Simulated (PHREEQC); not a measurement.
PHREEQC input (ion-association model, wateq4f.dat):

```
SOLUTION 1
  temp 11
  units mmol/kgw
  pH 7 charge
  N(5) 36
  Cu(2) 18
  Cl 0.66
  Fe(3) 0.22
END
```

Output (species under 1e-08 mol/kgw left out):

```
Initial solution 1.

-----------------------------Solution composition------------------------------

	Elements           Molality       Moles

	Cl                6.600e-04   6.600e-04
	Cu(2)             1.800e-02   1.800e-02
	Fe(3)             2.200e-04   2.200e-04
	N(5)              3.600e-02   3.600e-02

----------------------------Description of solution----------------------------

                                       pH  =   3.652      Charge balance
                                       pe  =   4.000
                        Activity of water  =   0.999
                 Ionic strength (mol/kgw)  =   5.487e-02
                       Mass of water (kg)  =   1.000e+00
                 Total alkalinity (eq/kg)  =  -4.400e-04
                       Temperature (°C)  =  11.00
                  Electrical balance (eq)  =   9.441e-19
 Percent error, 100*(Cat-|An|)/(Cat+|An|)  =   0.00
                               Iterations  =  10
                                  Total H  = 1.110130e+02
                                  Total O  = 5.561448e+01

----------------------------Distribution of species----------------------------

                                               Log       Log       Log    mole V
   Species          Molality    Activity  Molality  Activity     Gamma  cm³/mol

   H+              2.616e-04   2.231e-04    -3.582    -3.652    -0.069      0.00
   H2O             5.551e+01   9.991e-01     1.744    -0.000     0.000     18.02
Cl            6.600e-04
   Cl-             6.526e-04   5.288e-04    -3.185    -3.277    -0.091     (0)
   CuCl+           7.331e-06   5.966e-06    -5.135    -5.224    -0.089     (0)
   FeCl+2          1.054e-07   4.839e-08    -6.977    -7.315    -0.338     (0)
Cu(2)         1.800e-02
   Cu+2            1.799e-02   8.606e-03    -1.745    -2.065    -0.320     (0)
   CuCl+           7.331e-06   5.966e-06    -5.135    -5.224    -0.089     (0)
   CuOH+           4.735e-07   3.854e-07    -6.325    -6.414    -0.089     (0)
   Cu2(OH)2+2      3.351e-08   1.512e-08    -7.475    -7.821    -0.346     (0)
Fe(3)         2.200e-04
   FeOH+2          1.280e-04   5.878e-05    -3.893    -4.231    -0.338     (0)
   Fe(OH)2+        6.040e-05   4.993e-05    -4.219    -4.302    -0.083     (0)
   Fe+3            2.025e-05   4.827e-06    -4.694    -5.316    -0.623     (0)
   Fe2(OH)2+4      4.119e-06   1.706e-07    -5.385    -6.768    -1.383     (0)
   Fe3(OH)4+5      9.990e-07   6.903e-09    -6.000    -8.161    -2.161     (0)
   FeCl+2          1.054e-07   4.839e-08    -6.977    -7.315    -0.338     (0)
   Fe(OH)3         1.499e-08   1.518e-08    -7.824    -7.819     0.005     (0)
N(5)          3.600e-02
   NO3-            3.600e-02   2.893e-02    -1.444    -1.539    -0.095     (0)

------------------------------Saturation indices-------------------------------

  Phase               SI** log IAP   log K(284 K,   1 atm)

  Atacamite        -4.47      3.55    8.01  Cu2(OH)3Cl
  Cu(OH)2          -3.95      5.24    9.19  Cu(OH)2
  Cu2(OH)3NO3      -4.58      5.28    9.87  Cu2(OH)3NO3
  Fe(OH)2.7Cl.3     6.60      3.56   -3.04  Fe(OH)2.7Cl0.3
  Fe(OH)3(a)        0.75      5.64    4.89  Fe(OH)3
  Goethite          6.11      5.64   -0.48  FeOOH
  H2(g)           -15.30    -18.39   -3.09  H2
  H2O(g)           -1.89     -0.00    1.89  H2O
  Hematite         14.17     11.28   -2.89  Fe2O3
  Maghemite         4.89     11.28    6.39  Fe2O3
  Melanothallite  -12.79     -8.62    4.17  CuCl2
  O2(g)           -57.57    -60.34   -2.78  O2
  Tenorite         -2.93      5.24    8.17  CuO

**For a gas, SI = log10(fugacity). Fugacity = pressure * phi / 1 atm.
  For ideal gases, phi = 1.
```

No solid was allowed to form. Examples of supersaturated solids here: Hematite (slow to form), Goethite (slow to form). Others may be too. Constants without temperature data keep their 25 °C values here. Rows of some solids may be left out of the saturation table. The pe isn't typed and stays at its default of 4, so the indices of metals, sulfur and redox gases mean little. Solids whose constants lack an enthalpy keep their 25 °C log K in the table.
